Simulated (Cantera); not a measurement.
# Silicon carbide growth: SiH₂Cl₂ + C₂H₄ + H₂

Feed: 1 mol SiH₂Cl₂, 0.14 mol C₂H₄, a varied amount of H₂, at 0.610 bar.

These are equilibrium values from Cantera (NASA tables, ideal gas, pure condensed phases), not measurements of a reactor. Candidate condensed phases: C, C₆H₆, C₇H₈, C₈H₁₈, Si, SiC; 109 gas species. Mutual solubility and eutectic melting of coexisting phases are not modelled. The tables' values for SiCl₃ are old estimates. Equilibrium is a limit: real reactors are often held back by kinetics, nucleation or transport.

Q: Map the stable condensed phases over T = 2275, 2300, 2325, 2350, 2375, 2400, 2425, 2450, 2475, 2500, 2525 K and n(H₂) in mol = 28, 32, 36, 41, 46, 52, 60, 68, 77, 87, 99, 110.

A: 
```
T in K \ n(H₂) in mol
          28  32  36  41  46  52  60  68  77  87  99 110
   2525    A   A   A   A   B   B   B   C   C   C   C   C
   2500    A   A   A   A   A   B   B   B   B   C   C   C
   2475    A   A   A   A   A   A   A   B   B   B   B   C
   2450    A   A   A   A   A   A   A   A   A   B   B   B
   2425    A   A   A   A   A   A   A   A   A   A   B   B
   2400    A   A   A   A   A   A   A   A   A   A   A   A
   2375    A   A   A   A   A   A   A   A   A   A   A   A
   2350    A   A   A   A   A   A   A   A   A   A   A   A
   2325    A   A   A   A   A   A   A   A   A   A   A   A
   2300    A   A   A   A   A   A   A   A   A   A   A   A
   2275    A   A   A   A   A   A   A   A   A   A   A   A
```
A: Si + SiC; B: SiC; C: gas only.
